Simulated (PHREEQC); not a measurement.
A solution holds 1.4 mmol/kgw NH4HF2, 1.3 mmol/kgw (NH4)2SiF6, 0.12 mmol/kgw H3BO3 and 19 mmol/kgw H2SO4, at 30 °C. Closed to the air; pH follows from the charge balance.

All values are PHREEQC results (ion-association model, wateq4f.dat), not measurements.

Each row changes one thing in this solution. Precipitation was switched off in this run.

| case | pH | ionic strength (mol/kgw) | HSO4- (mol/kgw) | SO4-2 (mol/kgw) | HF (mol/kgw) | NH4+ (mol/kgw) | SI of Chalcedony (SiO2) |
|---|---|---|---|---|---|---|---|
| as made | 1.66 | 0.0376 | 0.0110 | 0.00785 | 0.00468 | 0.00381 | +0.09 |
| H3BO3 left out | 1.66 | 0.0377 | 0.0110 | 0.00785 | 0.00474 | 0.00381 | +0.06 |
| diluted 100-fold with water | 3.41 | 0.000621 | ___ | 0.000183 | 4.05e-5 | 3.99e-5 | -1.39 |
| 0.0019 mol/kgw KI added | 1.66 | 0.0396 | 0.0109 | 0.00787 | 0.00467 | 0.00381 | +0.09 |
| diluted 2-fold with water | 1.92 | ___ | 0.00435 | 0.00508 | 0.00329 | 0.00193 | +0.06 |
| (NH4)2SiF6 from 0.0013 to 0.00143 mol/kgw | 1.66 | 0.0380 | 0.0109 | 0.00785 | 0.00474 | ___ | +0.10 |

Task: Complete the blanks.

Result: 
- diluted 100-fold with water, HSO4- (mol/kgw): 7.07e-6
- diluted 2-fold with water, ionic strength (mol/kgw): 0.0207
- (NH4)2SiF6 from 0.0013 to 0.00143 mol/kgw, NH4+ (mol/kgw): 0.00406

Some of these states are supersaturated (in Quartz (slow to form), Chalcedony (slow to form), for instance). SiF6-2 is the database's only silicon fluoride. Real BF4- forms and hydrolyses slowly; the run takes it at equilibrium.
